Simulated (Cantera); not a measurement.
Input: 1 mol toluene, 0.74 mol H₂, 0.037 mol NH₃, equilibrated at 1575 K and 2.00 bar.

These are equilibrium values from Cantera (NASA tables, ideal gas, pure condensed phases), not measurements of a reactor. Candidate condensed phases: C, C₆H₆, C₇H₈, C₈H₁₈; 92 gas species. Kinetics and transport are ignored.

Base state: H₂ 0.992, N₂ 0.00380, CH₄ 0.00358, HCN 0.000107, H 2.93e-5, C₂H₂ (acetylene) 2.09e-5 (mole fractions); condensed: C(graphite).

What changes in the equilibrium state with this change: temperature from 1575 K to 2675 K?


```json
[
 {"species": "H₂", "before": "0.992", "after": "0.938"},
 {"species": "H", "before": "2.93e-5", "after": "0.0354"},
 {"species": "C₂H₂ (acetylene)", "before": "2.09e-5", "after": "0.0202"},
 {"species": "C₄H₂", "before": "<1e-9", "after": "0.000180"},
 {"species": "C₂H", "before": "<1e-9", "after": "7.72e-5"},
 {"species": "C(graphite), mol", "before": "6.98", "after": "6.77"}
]
```

What changes in the equilibrium state with this change: pressure from 2.00 bar to 3.90 mbar?


```json
[
 {"species": "H₂", "before": "0.992", "after": "0.995"},
 {"species": "N₂", "before": "0.00380", "after": "0.00379"},
 {"species": "H", "before": "2.93e-5", "after": "0.000664"},
 {"species": "CH₄", "before": "0.00358", "after": "7.03e-6"},
 {"species": "C₂H₂ (acetylene)", "before": "2.09e-5", "after": "2.10e-5"},
 {"species": "HCN", "before": "0.000107", "after": "0.000107"},
 {"species": "C(graphite), mol", "before": "6.98", "after": "7.00"}
]
```

What changes in the equilibrium state with this change: toluene replaced by CH₃OH?


```csv
species,before,after
H₂,0.992,0.732
CO,0,0.262
N₂,0.00380,0.00483
CH₄,0.00358,0.000899
H₂O,0,0.000851
CO₂,0,0.000105
"C(graphite), mol",6.98,0
```
Further candidate phases: H₂O.
